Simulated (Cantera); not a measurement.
Input (Python, Cantera):

```python
import numpy as np
import cantera as ct

gas = ct.Solution("gri30.yaml")
gas.TPX = 925, 2000000, {'C2H6': 0.028, 'O2': 0.0051, 'N2': 1}
reactor = ct.IdealGasConstPressureReactor(gas, energy="off", clone=False)
net = ct.ReactorNet([reactor])
net.rtol, net.atol = 1e-08, 1e-18
show = ['C2H6', 'O2', 'OH', 'NO', 'CH3', 'O', 'C2H2']
times = np.geomspace(0.0008, 30, 12)

steps = ct.SolutionArray(gas, extra=["t"])
rows = []
print(f"{'t/s':>10s}{'T/K':>9s}{'P/Pa':>11s}" + "".join(f"{s:>11s}" for s in show))
for t in times:
    while net.time < t:
        t_next = net.step()
        steps.append(gas.state, t=t_next)
    rows.append([np.interp(t, steps.t, y) for y in (steps.T, steps.P, *steps(*show).X.T)])
    print(f"{t:10.3e}{rows[-1][0]:9.1f}{rows[-1][1]:11.4g}" + "".join(f"{x:11.3e}" for x in rows[-1][2:]))
rate = np.gradient(steps.T, steps.t)
print("integrator steps:", len(steps.t))
if steps.T.max() > steps.T[0] + 200:
    print(f"time of steepest temperature rise: {steps.t[rate.argmax()]:.4e} s")
gas.TPX = 925, 2000000, {'C2H6': 0.028, 'O2': 0.0051, 'N2': 1}
gas.equilibrate("TP")
print(f"equilibrium (TP): T = {gas.T:.1f} K  " + "  ".join(f"{s} {gas[s].X[0]:.3e}" for s in show))
```

It prints:

```
       t/s      T/K       P/Pa       C2H6         O2         OH         NO        CH3          O       C2H2
 8.000e-04    925.0      2e+06  2.710e-02  4.937e-03  2.336e-16  3.064e-27  9.406e-11  5.165e-17  7.119e-19
 2.084e-03    925.0      2e+06  2.710e-02  4.937e-03  3.430e-16  9.485e-27  9.394e-11  5.668e-17  5.282e-18
 5.429e-03    925.0      2e+06  2.710e-02  4.937e-03  9.710e-16  4.496e-26  9.365e-11  6.978e-17  3.726e-17
 1.414e-02    925.0      2e+06  2.710e-02  4.937e-03  6.772e-15  5.979e-25  9.293e-11  1.042e-16  2.645e-16
 3.684e-02    925.0      2e+06  2.710e-02  4.937e-03  5.242e-14  1.385e-23  9.133e-11  1.961e-16  2.227e-15
 9.598e-02    925.0      2e+06  2.710e-02  4.936e-03  2.899e-13  2.075e-22  8.828e-11  4.460e-16  3.881e-14
 2.500e-01    925.0      2e+06  2.710e-02  4.934e-03  1.229e-12  1.759e-21  8.312e-11  1.171e-15  1.885e-12
 6.514e-01    925.0      2e+06  2.706e-02  4.916e-03  4.605e-12  1.368e-20  7.513e-11  4.589e-15  1.405e-10
 1.697e+00    925.0      2e+06  2.666e-02  4.725e-03  2.310e-11  1.503e-19  6.151e-11  8.724e-14  1.507e-08
 4.421e+00    925.0      2e+06  1.662e-02  2.459e-09  2.035e-13  2.917e-14  7.837e-10  3.637e-17  1.930e-05
 1.152e+01    925.0      2e+06  1.531e-02  3.661e-15  1.930e-13  4.148e-14  6.562e-10  4.544e-19  2.684e-05
 3.000e+01    925.0      2e+06  1.390e-02  2.476e-18  1.897e-13  7.359e-14  5.061e-10  4.115e-19  3.509e-05
integrator steps: 2602
equilibrium (TP): T = 925.0 K  C2H6 2.379e-04  O2 2.099e-34  OH 1.259e-20  NO 4.476e-22  CH3 1.587e-09  O 4.368e-29  C2H2 7.349e-05
```

Computed with Cantera and GRI-Mech 3.0 (53 species, 325 reactions). GRI-Mech 3.0 stops at C3 and has no aromatics, soot or wall deposition, so with more carbon than oxygen in the feed, carbon stays in small species such as C2H2 where larger ones or solid carbon would form. The pressure lies above the range GRI-Mech 3.0 was tuned for (to about 10 atm). Below about 1000 K GRI-Mech 3.0 lacks low-temperature oxidation paths.
